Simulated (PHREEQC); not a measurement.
PHREEQC input (ion-association model, wateq4f.dat):

```
SOLUTION 1
  temp 25
  units mmol/kgw
  pH 7 charge
  N(5) 49.5
  Ag 49.5
END
```

Output (species under 1e-08 mol/kgw left out):

```
Initial solution 1.

-----------------------------Solution composition------------------------------

	Elements           Molality       Moles

	Ag                4.950e-02   4.950e-02
	N(5)              4.950e-02   4.950e-02

----------------------------Description of solution----------------------------

                                       pH  =   6.677      Charge balance
                                       pe  =   4.000
                        Activity of water  =   0.998
                 Ionic strength (mol/kgw)  =   4.870e-02
                       Mass of water (kg)  =   1.000e+00
                 Total alkalinity (eq/kg)  =  -7.845e-18
                       Temperature (°C)  =  25.00
                  Electrical balance (eq)  =  -1.470e-14
 Percent error, 100*(Cat-|An|)/(Cat+|An|)  =  -0.00
                               Iterations  =   4
                                  Total H  = 1.110124e+02
                                  Total O  = 5.565472e+01

----------------------------Distribution of species----------------------------

                                               Log       Log       Log    mole V
   Species          Molality    Activity  Molality  Activity     Gamma  cm³/mol

   H+              2.463e-07   2.105e-07    -6.609    -6.677    -0.068      0.00
   OH-             5.838e-08   4.747e-08    -7.234    -7.324    -0.090     (0)
   H2O             5.551e+01   9.983e-01     1.744    -0.001     0.000     18.07
Ag            4.950e-02
   Ag+             4.870e-02   4.007e-02    -1.312    -1.397    -0.085     (0)
   AgNO3           7.998e-04   8.088e-04    -3.097    -3.092     0.005     (0)
   AgOH            1.879e-07   1.900e-07    -6.726    -6.721     0.005     (0)
N(5)          4.950e-02
   NO3-            4.870e-02   3.936e-02    -1.312    -1.405    -0.092     (0)
   AgNO3           7.998e-04   8.088e-04    -3.097    -3.092     0.005     (0)

------------------------------Saturation indices-------------------------------

  Phase               SI** log IAP   log K(298 K,   1 atm)

  Ag2O             -2.02     10.56   12.58  Ag2O
  AgMetal           8.11     -5.40  -13.51  Ag
  H2(g)           -21.35    -24.50   -3.15  H2
  H2O(g)           -1.51     -0.00    1.51  H2O
  O2(g)           -40.48    -43.37   -2.89  O2

**For a gas, SI = log10(fugacity). Fugacity = pressure * phi / 1 atm.
  For ideal gases, phi = 1.
```

Precipitation was switched off in this run. Rows of some solids may be left out of the saturation table. The pe isn't typed and stays at its default of 4, so the indices of metals, sulfur and redox gases mean little.
